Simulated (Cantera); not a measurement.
## Reactions in the system Cl-N-O-Ti

Cantera with NASA thermochemical tables; ideal gases at 1 bar, condensed phases pure. Values are per mole of reaction as written; species without (g) are pure solids or liquids, kept so even where they would boil at 1 bar. TiN: taken at fixed stoichiometry.

TiN + 5 NO(g) + TiCl₄(g) ⇌ 3 N₂O(g) + 2 TiOCl₂(g)

```csv
T (K),ΔH° (kJ),ΔS° (J/K),ΔG° (kJ),log10 K
675,-205.9,-146.6,-106.9,8.27
825,-206.2,-147.0,-84.9,5.37
975,-206.2,-147.1,-62.8,3.36
1125,-206.2,-147.1,-40.7,1.89
1275,-206.2,-147.0,-18.7,0.77
```

3 O(g) + 2 TiCl₂ ⇌ Ti₂O₃ + 4 Cl(g)

```json
[
 {"T (K)": "675", "ΔH° (kJ)": "-750.8", "ΔS° (J/K)": "81.8", "ΔG° (kJ)": "-805.9", "log10 K": "62.37"},
 {"T (K)": "825", "ΔH° (kJ)": "-749.8", "ΔS° (J/K)": "83.1", "ΔG° (kJ)": "-818.3", "log10 K": "51.81"},
 {"T (K)": "975", "ΔH° (kJ)": "-749.2", "ΔS° (J/K)": "83.7", "ΔG° (kJ)": "-830.8", "log10 K": "44.51"},
 {"T (K)": "1125", "ΔH° (kJ)": "-749.4", "ΔS° (J/K)": "83.6", "ΔG° (kJ)": "-843.4", "log10 K": "39.16"},
 {"T (K)": "1275", "ΔH° (kJ)": "-750.2", "ΔS° (J/K)": "82.9", "ΔG° (kJ)": "-855.9", "log10 K": "35.06"}
]
```
